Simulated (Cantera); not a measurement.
Predominance diagram of Cu at 1250 K against the partial pressures of O₂ and H₂O (log10, bar). Cantera with NASA thermochemical tables; ideal gases at 1 bar, condensed phases pure. Candidates: Cu(s), CuO(s), Cu(OH)₂(s), Cu₂O(s). Only these pure phases compete in this equilibrium. 

```
log p(H₂O) \ log p(O₂)
        columns: -11, -10.5, -10, -9.5, -9, -8.5, -8, -7.5, -7, -6.5, -6, -5.5, -5, -4.5, -4, -3.5, -3, -2.5, -2, -1.5, -1, -0.5, 0
      1  A A A A A A A A A A B B B B B B B B B B C C C
      0  A A A A A A A A A A B B B B B B B B B B C C C
     -1  A A A A A A A A A A B B B B B B B B B B C C C
     -2  A A A A A A A A A A B B B B B B B B B B C C C
     -3  A A A A A A A A A A B B B B B B B B B B C C C
     -4  A A A A A A A A A A B B B B B B B B B B C C C
     -5  A A A A A A A A A A B B B B B B B B B B C C C
     -6  A A A A A A A A A A B B B B B B B B B B C C C
     -7  A A A A A A A A A A B B B B B B B B B B C C C
     -8  A A A A A A A A A A B B B B B B B B B B C C C
     -9  A A A A A A A A A A B B B B B B B B B B C C C
    -10  A A A A A A A A A A B B B B B B B B B B C C C
    -11  A A A A A A A A A A B B B B B B B B B B C C C
    -12  A A A A A A A A A A B B B B B B B B B B C C C
```

A: Cu(s); B: Cu₂O(s); C: CuO(s).
